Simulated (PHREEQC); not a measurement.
PHREEQC input (ion-association model, phreeqc.dat):

```
SOLUTION 1
  temp 25
  units mmol/kgw
  pH 7 charge
  Cl 33
END
USE solution 1
INCREMENTAL_REACTIONS true
KINETICS 1
  Pyrite
    -m0 0.79
    -parms -0.2 0.67 0.5 -0.11
  -steps 312500 312500 312500 312500 312000 313000 313000 312000 312000 313000 313000 312000 312000 313000 313000 312000
  -cvode true
EQUILIBRIUM_PHASES 1
  Fe(OH)3(a) 0 0
  O2(g) -0.68 10
SELECTED_OUTPUT 1
  -reset false
  -pH true
  -pe true
  -ionic_strength true
  -water true
  -kinetic_reactants Pyrite
  -totals Cl Fe S Fe(2) Fe(3) S(-2) S(6)
  -molalities H+ Fe+2 Cl- SO4-2 OH- O2 HSO4- S-2 HS- H2S
    FeOH+ Fe(OH)3- FeCl+ FeSO4 FeHSO4+ Fe(HS)2 Fe(HS)3- Fe+3 FeOH+2 Fe(OH)2+
    Fe(OH)3 Fe(OH)4- Fe(OH)2 Fe2(OH)2+4 Fe3(OH)4+5 FeCl+2 FeCl2+ FeCl3 FeSO4+ FeHSO4+2
    Fe(SO4)2-
  -equilibrium_phases Fe(OH)3(a)
  -saturation_indices Pyrite
PRINT
  -reset false
END
```

Selected output (columns that matter, 11 of 16 rows; time (s) added in front):

```
time (s)	pH	mu	Fe	S	m_H+	m_Cl-	m_SO4-2	m_HSO4-	m_Fe+3	m_FeOH+2	m_FeCl+2	si_Pyrite	k_Pyrite	dk_Pyrite
312500	1.5419	0.033126	2.3854e-05	4.7708e-05	0.032996	0.032992	1.7426e-05	2.9742e-05	1.4365e-05	1.784e-06	6.6482e-06	-227.62	0.78998	-2.3854e-05
937500	1.5421	0.033368	7.1561e-05	0.00014312	0.032989	0.032978	5.1257e-05	8.7314e-05	4.1318e-05	5.1284e-06	1.9082e-05	-226.23	0.78993	-2.3853e-05
1.25e+06	1.5422	0.033484	9.5413e-05	0.00019083	0.032986	0.032971	6.7724e-05	0.00011526	5.4013e-05	6.702e-06	2.4921e-05	-225.87	0.7899	-2.3852e-05
1.562e+06	1.5423	0.033598	0.00011923	0.00023845	0.032984	0.032965	8.3898e-05	0.00014266	6.6225e-05	8.215e-06	3.0526e-05	-225.6	0.78988	-2.3814e-05
2.188e+06	1.5425	0.033819	0.00016701	0.00033401	0.03298	0.032953	0.00011563	0.00019629	8.9481e-05	1.1093e-05	4.117e-05	-225.19	0.78983	-2.3889e-05
2.812e+06	1.5427	0.034031	0.00021463	0.00042926	0.032977	0.032941	0.00014643	0.00024818	0.0001112	1.3778e-05	5.1075e-05	-224.9	0.78979	-2.3811e-05
3.125e+06	1.5428	0.034135	0.00023852	0.00047703	0.032975	0.032936	0.0001616	0.00027368	0.00012161	1.5064e-05	5.5809e-05	-224.77	0.78976	-2.3887e-05
3.438e+06	1.5428	0.034237	0.0002624	0.0005248	0.032975	0.032931	0.0001766	0.00029885	0.00013173	1.6311e-05	6.0399e-05	-224.66	0.78974	-2.3886e-05
4.062e+06	1.543	0.034436	0.00031002	0.00062004	0.032973	0.032921	0.00020603	0.00034817	0.00015107	1.8696e-05	6.9158e-05	-224.47	0.78969	-2.3808e-05
4.688e+06	1.5431	0.03463	0.00035779	0.00071558	0.032973	0.032911	0.00023498	0.00039656	0.00016949	2.0963e-05	7.747e-05	-224.31	0.78964	-2.3883e-05
5e+06	1.5431	0.034724	0.00038159	0.00076319	0.032973	0.032907	0.00024922	0.00042032	0.00017834	2.205e-05	8.1452e-05	-224.24	0.78962	-2.3806e-05
```
